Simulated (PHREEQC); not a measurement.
Copper plating or etch bath: an equilibrium model

Dissolve 0.028 mol/kgw Cu(NO3)2, 0.00063 mol/kgw HBF4 and 3.7e-05 mol/kgw FeCl3 at 25 °C. It is in equilibrium with CO2 at log p = 0 (atm). Otherwise closed; pH follows from the charge balance.

The numbers come from PHREEQC with the ion-association model, phreeqc.dat.

Q: Give the saturation index SI = log(IAP/K) of Fe(OH)3(a) (Fe(OH)3), Hematite (Fe2O3), before anything precipitates. Which could form?

A: Fe(OH)3(a) -5.32; Hematite +3.15. Supersaturated: Hematite. (pH 2.95.)

Real BF4- forms and hydrolyses slowly; the run takes it at equilibrium. Fluoro complexes past AlF4- and FeF3 are missing from the database.

A positive SI says that a solid can form, not how fast.
